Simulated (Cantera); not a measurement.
A Cantera script and what it prints.

```python
import numpy as np
import cantera as ct

gas_names = """
    O2 Br2
""".split()
cond_names = """
    Mg(L) MgBr2(L) MgO(s)
""".split()


# ... load() reads the species with a 1 bar reference pressure and builds the phases ...
species = {s.name: s for s in load("nasa_gas.yaml", gas_names) + load("nasa_condensed.yaml", cond_names)}
T = 1125
g = {n: (s.thermo.h(T) - T * s.thermo.s(T)) / (ct.gas_constant * T * np.log(10)) for n, s in species.items()}
valid = cond_names  # the entries whose range holds T


def stable(la, lb):
    # potentials (over RT ln 10) of the two non-metals from log10 p(O2) and log10 p(Br2) in bar
    mu = {}
    mu["O"] = (g["O2"] + la) / 2
    mu["Br"] = (g["Br2"] + lb) / 2
    cost = {}
    for n in valid:
        c = species[n].composition
        cost[n] = (g[n] - sum(c.get(e, 0) * m for e, m in mu.items())) / c["Mg"]
    return min(cost, key=cost.get)


results = []
for lb in [0, -0.9, -1.9, -2.8, -3.7, -4.6, -5.6, -6.5, -7.4, -8.4, -9.3, -10.2, -11.1, -12.1, -13]:
    row = [stable(la, lb) for la in [-23, -21.4, -19.8, -18.2, -16.6, -15, -13.4, -11.8, -10.2, -8.6, -7, -5.4, -3.8, -2.2, -0.6, 1]]
    results.append(row)
    print(f"{lb:6.1f}  " + " ".join(f"{valid.index(n):x}" for n in row))
print("key: " + ", ".join(f"{i:x} {n}" for i, n in enumerate(valid)))
```

Result:

```
   0.0  1 1 1 1 1 1 1 1 1 1 2 2 2 2 2 2
  -0.9  1 1 1 1 1 1 1 1 2 2 2 2 2 2 2 2
  -1.9  1 1 1 1 1 1 1 2 2 2 2 2 2 2 2 2
  -2.8  1 1 1 1 1 1 2 2 2 2 2 2 2 2 2 2
  -3.7  1 1 1 1 1 2 2 2 2 2 2 2 2 2 2 2
  -4.6  1 1 1 1 2 2 2 2 2 2 2 2 2 2 2 2
  -5.6  1 1 1 2 2 2 2 2 2 2 2 2 2 2 2 2
  -6.5  1 2 2 2 2 2 2 2 2 2 2 2 2 2 2 2
  -7.4  2 2 2 2 2 2 2 2 2 2 2 2 2 2 2 2
  -8.4  2 2 2 2 2 2 2 2 2 2 2 2 2 2 2 2
  -9.3  2 2 2 2 2 2 2 2 2 2 2 2 2 2 2 2
 -10.2  2 2 2 2 2 2 2 2 2 2 2 2 2 2 2 2
 -11.1  2 2 2 2 2 2 2 2 2 2 2 2 2 2 2 2
 -12.1  2 2 2 2 2 2 2 2 2 2 2 2 2 2 2 2
 -13.0  2 2 2 2 2 2 2 2 2 2 2 2 2 2 2 2
key: 0 Mg(L), 1 MgBr2(L), 2 MgO(s)
```

Cantera with NASA thermochemical tables; ideal gases at 1 bar, condensed phases pure. Not in the tables: oxide halides.
